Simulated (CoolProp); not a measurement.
A single-stage vapour-compression cycle with the fluid: evaporating at 293.15 K (dew point), condensing at 335.15 K (bubble point), superheat 5 K, subcooling 2 K, compressor efficiency 0.65, no pressure losses. The same conditions are run with several fluids, on thermodynamics alone (safety and materials aside).

Model: reference Helmholtz-energy equation of state of each fluid (R141b: Lemmon 2006; R1224YDZ: Akasaka 2023; R236EA: Rui 2013; R410A: Lemmon 2003; sulfur dioxide: Gao 2016; isopentane: Lemmon 2006), in CoolProp. Blends and air are pseudo-pure fits.

Task: Rank R141b, R1224YDZ, R236EA, R410A, sulfur dioxide, isopentane by cooling COP, highest first.

Result: R141b (4.00), sulfur dioxide (3.87), isopentane (3.81), R1224YDZ (3.76), R236EA (3.62), R410A (2.92)

```
fluid           pressure ratio  discharge temperature (K)  refrigerating effect (kJ/kg)  volumetric capacity (kJ/m³)
--------------  --------------  -------------------------  ----------------------------  ---------------------------
R141b                     4.01                      359.6                           185                          584
R1224YDZ                  3.77                      345.4                           124                          960
R236EA                    3.69                      340.5                           111                         1250
R410A                     2.78                      367.3                           125                         6800
sulfur dioxide            3.51                      423.1                           308                         2790
isopentane                3.76                      341.7                           263                          608
```
